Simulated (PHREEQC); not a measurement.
# Geothermal or formation water (model solution)

Synthetic water in mmol/kgw, 60 °C, pH 7.3, pe 0.7:

| constituent | mmol/kgw |
|---|---|
| Na | 247 |
| K | 38.8 |
| Ca | 9.3 |
| Mg | 2.69 |
| Cl | 289 |
| S(6) | 5.19 |
| Alkalinity (meq/kgw) | 0.489 |
| Zn | 0.203 |
| Ba | 0.02 |

Valence states are taken as typed.

The numbers come from PHREEQC with the ion-association model, phreeqc.dat.

Precipitation was switched off in this run.

Predict the activity of water, density, specific conductance.

activity of water 0.990; density 0.996 g/cm³; specific conductance 54400 µS/cm.

In which forms is C present?

HCO3- 82 %, CO2 5.3 %, NaHCO3 4.4 %, CaHCO3+ 3.2 %, NaCO3- 1.8 %, MgHCO3+ 0.9 % of the C.

Saturation is exceeded, for instance for Barite; the values hold only as long as no solid forms. Species that the database lacks are ignored. Constants without temperature data keep their 25 °C values here.
